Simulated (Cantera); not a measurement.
A perfectly stirred reactor is fed with C₂H₆ : O₂ : N₂ = 1 : 4.12 : 15.5 (molar parts), at 1.00 bar; it is adiabatic with a 425 K inlet, and is followed from long to short residence time, starting on the burning branch (τ in s: 0.13, 0.051, 0.02, 0.0076, 0.003, 0.0011, 0.00044, 0.00017, 6.6e-05, 2.6e-05).

Detailed kinetics in Cantera: GRI-Mech 3.0 (53 species, 325 reactions).

What does this change do: O2 4.12 to 2.9 parts?


```csv
quantity,before,after
"blow-out, bracketed by the residence times tried","burning at 0.170 ms, out at 66.0 µs","burning at 0.440 ms, out at 0.170 ms"
x(C₂H₆) at τ = 0.130 s,1.99e-7,8.14e-7
x(O₂) at τ = 0.130 s,0.0298,0.000166
x(H₂) at τ = 0.130 s,0.00107,0.0196
x(H₂O₂) at τ = 0.130 s,8.02e-8,1.20e-8
x(CH₃) at τ = 0.130 s,6.79e-7,6.05e-6
x(C₂H₆) at τ = 1.10 ms,1.35e-5,3.67e-5
x(O₂) at τ = 1.10 ms,0.0377,0.00345
x(H₂) at τ = 1.10 ms,0.00560,0.0203
x(H₂O₂) at τ = 1.10 ms,2.23e-7,9.83e-8
x(CH₃) at τ = 1.10 ms,1.86e-5,0.000121
```

What does this change do: pressure from 1.00 bar to 5.00 bar?


```csv
quantity,before,after
"blow-out, bracketed by the residence times tried","burning at 0.170 ms, out at 66.0 µs","burning at 26.0 µs, the shortest tried"
x(C₂H₆) at τ = 0.130 s,1.99e-7,6.61e-8
x(O₂) at τ = 0.130 s,0.0298,0.0286
x(H₂) at τ = 0.130 s,0.00107,0.000456
x(H₂O₂) at τ = 0.130 s,8.02e-8,1.84e-7
x(CH₃) at τ = 0.130 s,6.79e-7,2.36e-7
x(C₂H₆) at τ = 1.10 ms,1.35e-5,5.51e-6
x(O₂) at τ = 1.10 ms,0.0377,0.0320
x(H₂) at τ = 1.10 ms,0.00560,0.00169
x(H₂O₂) at τ = 1.10 ms,2.23e-7,3.50e-7
x(CH₃) at τ = 1.10 ms,1.86e-5,9.04e-6
```
